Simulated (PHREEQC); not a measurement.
PHREEQC input (ion-association model, wateq4f.dat):

```
SOLUTION 1
  temp 25
  units mol/kgw
  pH 7 charge
  S(6) 0.0099
  Ni 0.0099
  C(4) 0.49
  Na 0.55
  Cl 0.06
END
```

Output (species under 1e-08 mol/kgw left out):

```
Initial solution 1.

-----------------------------Solution composition------------------------------

	Elements           Molality       Moles

	C(4)              4.900e-01   4.900e-01
	Cl                6.000e-02   6.000e-02
	Na                5.500e-01   5.500e-01
	Ni                9.900e-03   9.900e-03
	S(6)              9.900e-03   9.900e-03

----------------------------Description of solution----------------------------

                                       pH  =   7.419      Charge balance
                                       pe  =   4.000
                        Activity of water  =   0.982
                 Ionic strength (mol/kgw)  =   5.100e-01
                       Mass of water (kg)  =   1.000e+00
                 Total alkalinity (eq/kg)  =   4.900e-01
                       Total CO2 (mol/kg)  =   4.900e-01
                       Temperature (°C)  =  25.00
                  Electrical balance (eq)  =   8.431e-16
 Percent error, 100*(Cat-|An|)/(Cat+|An|)  =   0.00
                               Iterations  =  11
                                  Total H  = 1.114597e+02
                                  Total O  = 5.699446e+01

----------------------------Distribution of species----------------------------

                                               Log       Log       Log    mole V
   Species          Molality    Activity  Molality  Activity     Gamma  cm³/mol

   OH-             4.092e-07   2.582e-07    -6.388    -6.588    -0.200     (0)
   H+              4.987e-08   3.809e-08    -7.302    -7.419    -0.117      0.00
   H2O             5.551e+01   9.822e-01     1.744    -0.008     0.000     18.07
C(4)          4.900e-01
   HCO3-           3.989e-01   2.755e-01    -0.399    -0.560    -0.161     (0)
   NaHCO3          4.833e-02   5.435e-02    -1.316    -1.265     0.051     (0)
   CO2             2.136e-02   2.402e-02    -1.670    -1.619     0.051     (0)
   Ni(CO3)2-2      6.837e-03   1.982e-03    -2.165    -2.703    -0.538     (0)
   NaCO3-          3.208e-03   2.216e-03    -2.494    -2.654    -0.161     (0)
   NiCO3           2.989e-03   3.361e-03    -2.524    -2.473     0.051     (0)
   CO3-2           1.490e-03   3.393e-04    -2.827    -3.469    -0.643     (0)
   NiHCO3+         6.928e-05   5.083e-05    -4.159    -4.294    -0.134     (0)
Cl            6.000e-02
   Cl-             6.000e-02   3.853e-02    -1.222    -1.414    -0.192     (0)
   NiCl+           1.763e-07   1.294e-07    -6.754    -6.888    -0.134     (0)
   NiCl2           1.609e-08   1.810e-08    -7.793    -7.742     0.051     (0)
Na            5.500e-01
   Na+             4.951e-01   3.508e-01    -0.305    -0.455    -0.150     (0)
   NaHCO3          4.833e-02   5.435e-02    -1.316    -1.265     0.051     (0)
   NaSO4-          3.381e-03   2.335e-03    -2.471    -2.632    -0.161     (0)
   NaCO3-          3.208e-03   2.216e-03    -2.494    -2.654    -0.161     (0)
Ni            9.900e-03
   Ni(CO3)2-2      6.837e-03   1.982e-03    -2.165    -2.703    -0.538     (0)
   NiCO3           2.989e-03   3.361e-03    -2.524    -2.473     0.051     (0)
   NiHCO3+         6.928e-05   5.083e-05    -4.159    -4.294    -0.134     (0)
   Ni+2            4.611e-06   1.337e-06    -5.336    -5.874    -0.538     (0)
   NiSO4           3.078e-07   3.462e-07    -6.512    -6.461     0.051     (0)
   NiCl+           1.763e-07   1.294e-07    -6.754    -6.888    -0.134     (0)
   NiCl2           1.609e-08   1.810e-08    -7.793    -7.742     0.051     (0)
S(6)          9.900e-03
   SO4-2           6.519e-03   1.328e-03    -2.186    -2.877    -0.691     (0)
   NaSO4-          3.381e-03   2.335e-03    -2.471    -2.632    -0.161     (0)
   NiSO4           3.078e-07   3.462e-07    -6.512    -6.461     0.051     (0)

------------------------------Saturation indices-------------------------------

  Phase               SI** log IAP   log K(298 K,   1 atm)

  Bunsenite        -3.49      8.96   12.45  NiO
  CO2(g)           -0.15     -1.62   -1.47  CO2
  H2(g)           -22.84    -25.99   -3.15  H2
  H2O(g)           -1.52     -0.01    1.51  H2O
  Halite           -3.45     -1.87    1.58  NaCl
  Mirabilite       -2.75     -3.86   -1.11  Na2SO4:10H2O
  Morenosite       -6.45     -8.81   -2.36  NiSO4:7H2O
  Nahcolite        -0.47     -1.01   -0.55  NaHCO3
  Natron           -3.15     -4.46   -1.31  Na2CO3:10H2O
  Ni(OH)2          -1.85      8.95   10.80  Ni(OH)2
  Ni4(OH)6SO4     -13.90     18.10   32.00  Ni4(OH)6SO4
  O2(g)           -37.53    -40.42   -2.89  O2
  Retgersite       -6.76     -8.80   -2.04  NiSO4:6H2O
  Thenardite       -3.61     -3.79   -0.18  Na2SO4
  Thermonatrite    -4.51     -4.39    0.12  Na2CO3:H2O
  Trona            -4.61     -5.41   -0.80  NaHCO3:Na2CO3:2H2O

**For a gas, SI = log10(fugacity). Fugacity = pressure * phi / 1 atm.
  For ideal gases, phi = 1.
```

No solid was allowed to form. Complexes and solids missing from the database can't appear. The database's nickel carbonate constants are estimates that later reviews lower a good deal. Rows of some solids may be left out of the saturation table. The pe isn't typed and stays at its default of 4, so the indices of metals, sulfur and redox gases mean little.
